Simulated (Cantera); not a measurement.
Charge: 1 mol Si, 0.58 mol NH₃, 1.2 mol CO, at 1552 °C and 260 Pa.

These are equilibrium values from Cantera (NASA tables, ideal gas, pure condensed phases), not measurements of a reactor. Candidate condensed phases: C, C₆H₆, C₇H₈, C₈H₁₈, H₂O, Si, SiC, SiO₂, Si₂N₂O, Si₃N₄; 151 gas species. Kinetics and transport are ignored.

Base state: H₂ 0.365, CO 0.296, SiO 0.211, N₂ 0.122, H 0.00522, Si 0.000516, HCN 0.000134, SiH 1.69e-5 (mole fractions); condensed: SiC(s).

Q: What changes in the equilibrium state with this change: pressure from 260 Pa to 133 Pa?

A: 
```json
[
 {"species": "H₂", "before": "0.365", "after": "0.363"},
 {"species": "CO", "before": "0.296", "after": "0.296"},
 {"species": "SiO", "before": "0.211", "after": "0.210"},
 {"species": "H", "before": "0.00522", "after": "0.00727"},
 {"species": "N₂", "before": "0.122", "after": "0.122"},
 {"species": "Si₂C", "before": "6.24e-6", "after": "1.22e-5"},
 {"species": "Si", "before": "0.000516", "after": "0.00100"},
 {"species": "SiH", "before": "1.69e-5", "after": "2.35e-5"},
 {"species": "SiC(s), mol", "before": "0.499", "after": "0.499"}
]
```
